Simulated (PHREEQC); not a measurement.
PHREEQC input (Pitzer model, pitzer.dat):

```
SOLUTION 1
  temp 25
  units mol/kgw
  pH 7 charge
  S(6) 0.78
  Mg 0.78
END
```

Output (species under 1e-08 mol/kgw left out):

```
Initial solution 1.

-----------------------------Solution composition------------------------------

	Elements           Molality       Moles

	Mg                7.800e-01   7.800e-01
	S(6)              7.800e-01   7.800e-01

----------------------------Description of solution----------------------------

                                       pH  =   6.566      Charge balance
                                       pe  =   4.000
    Specific Conductance (µS/cm,  25°C)  = 42667
                        Density (g/cm³)  =   1.08732
                               Volume (L)  =   1.00604
                        Activity of water  =   0.986
                 Ionic strength (mol/kgw)  =   3.120e+00
                       Mass of water (kg)  =   1.000e+00
                 Total alkalinity (eq/kg)  =   2.160e-15
                       Temperature (°C)  =  25.00
                  Electrical balance (eq)  =  -2.506e-09
 Percent error, 100*(Cat-|An|)/(Cat+|An|)  =  -0.00
                               Iterations  =   9
                         Gamma iterations  =   4
                      Osmotic coefficient  =   0.51894
                         Density of water  =   0.99704
                                  Total H  = 1.110124e+02
                                  Total O  = 5.862622e+01

----------------------------Distribution of species----------------------------

                                                    MacInnes  MacInnes
                                MacInnes       Log       Log       Log    mole V
   Species          Molality    Activity  Molality  Activity     Gamma  cm³/mol

   H+              4.748e-07   2.714e-07    -6.324    -6.566    -0.243      0.00
   OH-             1.706e-07   3.675e-08    -6.768    -7.435    -0.667      0.93
   H2O             5.551e+01   9.855e-01     1.744    -0.006     0.000     18.07
Mg            7.800e-01
   Mg+2            7.800e-01   9.891e-02    -0.108    -1.005    -0.897    -19.07
   MgOH+           1.240e-06   5.576e-07    -5.907    -6.254    -0.347     (0)
S(6)          7.800e-01
   SO4-2           7.800e-01   2.366e-02    -0.108    -1.626    -1.518     23.01
   HSO4-           9.359e-07   6.118e-07    -6.029    -6.213    -0.185     41.65

------------------------------Saturation indices-------------------------------

  Phase               SI** log IAP   log K(298 K,   1 atm)

  Brucite          -4.99    -15.87  -10.88  Mg(OH)2
  Epsomite         -0.83     -2.68   -1.85  MgSO4:7H2O
  H2O(g)           -1.51     -0.01    1.50  H2O
  Hexahydrite      -1.10     -2.67   -1.57  MgSO4:6H2O
  Kieserite        -2.37     -2.64   -0.27  MgSO4:H2O
  Leonhardite      -1.77     -2.66   -0.89  MgSO4:4H2O
  Pentahydrite     -1.38     -2.66   -1.28  MgSO4:5H2O

**For a gas, SI = log10(fugacity). Fugacity = pressure * phi / 1 atm.
  For ideal gases, phi = 1.
```

No solid was allowed to form. Species that the database lacks are ignored. Rows of some solids may be left out of the saturation table. The pe isn't typed and stays at its default of 4, so the indices of metals, sulfur and redox gases mean little.
